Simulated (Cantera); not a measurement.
Input (Python, Cantera):

```python
import numpy as np
import cantera as ct

gas = ct.Solution("gri30.yaml")
gas.TPX = 1050, 470000, {'C2H6': 0.0031, 'O2': 0.0038, 'N2': 1}
reactor = ct.IdealGasConstPressureReactor(gas, energy="off", clone=False)
net = ct.ReactorNet([reactor])
net.rtol, net.atol = 1e-08, 1e-18
show = ['C2H6', 'O2', 'NO', 'HCN', 'HO2', 'C2H']
times = np.geomspace(8e-05, 20, 10)

steps = ct.SolutionArray(gas, extra=["t"])
rows = []
print(f"{'t/s':>10s}{'T/K':>9s}{'P/Pa':>11s}" + "".join(f"{s:>11s}" for s in show))
for t in times:
    while net.time < t:
        t_next = net.step()
        steps.append(gas.state, t=t_next)
    rows.append([np.interp(t, steps.t, y) for y in (steps.T, steps.P, *steps(*show).X.T)])
    print(f"{t:10.3e}{rows[-1][0]:9.1f}{rows[-1][1]:11.4g}" + "".join(f"{x:11.3e}" for x in rows[-1][2:]))
rate = np.gradient(steps.T, steps.t)
print("integrator steps:", len(steps.t))
if steps.T.max() > steps.T[0] + 200:
    print(f"time of steepest temperature rise: {steps.t[rate.argmax()]:.4e} s")
gas.TPX = 1050, 470000, {'C2H6': 0.0031, 'O2': 0.0038, 'N2': 1}
gas.equilibrate("TP")
print(f"equilibrium (TP): T = {gas.T:.1f} K  " + "  ".join(f"{s} {gas[s].X[0]:.3e}" for s in show))
```

It prints:

```
       t/s      T/K       P/Pa       C2H6         O2         NO        HCN        HO2        C2H
 8.000e-05   1050.0    4.7e+05  3.079e-03  3.774e-03  1.513e-23  3.074e-25  1.126e-10  2.836e-31
 3.183e-04   1050.0    4.7e+05  3.079e-03  3.774e-03  5.284e-22  5.312e-24  2.785e-09  2.634e-28
 1.267e-03   1050.0    4.7e+05  3.079e-03  3.774e-03  1.306e-20  1.513e-22  3.773e-08  1.225e-25
 5.040e-03   1050.0    4.7e+05  3.078e-03  3.774e-03  2.413e-19  3.578e-21  2.651e-07  2.611e-23
 2.005e-02   1050.0    4.7e+05  3.072e-03  3.771e-03  9.870e-18  1.159e-19  1.188e-06  1.565e-20
 7.979e-02   1050.0    4.7e+05  2.706e-03  3.652e-03  4.459e-15  2.437e-16  6.912e-06  1.907e-15
 3.175e-01   1050.0    4.7e+05  4.559e-05  1.386e-04  2.329e-11  7.548e-11  2.113e-07  1.993e-13
 1.263e+00   1050.0    4.7e+05  1.915e-05  9.011e-06  1.354e-11  8.177e-11  5.812e-09  2.542e-14
 5.026e+00   1050.0    4.7e+05  1.291e-05  9.438e-07  1.233e-11  8.210e-11  1.928e-10  7.808e-15
 2.000e+01   1050.0    4.7e+05  1.055e-05  2.132e-08  1.143e-11  8.217e-11  2.674e-12  5.871e-15
integrator steps: 2304
equilibrium (TP): T = 1050.0 K  C2H6 2.768e-14  O2 2.432e-22  NO 2.020e-15  HCN 8.183e-08  HO2 5.142e-26  C2H 1.192e-25
```

Detailed kinetics in Cantera: GRI-Mech 3.0 (53 species, 325 reactions).
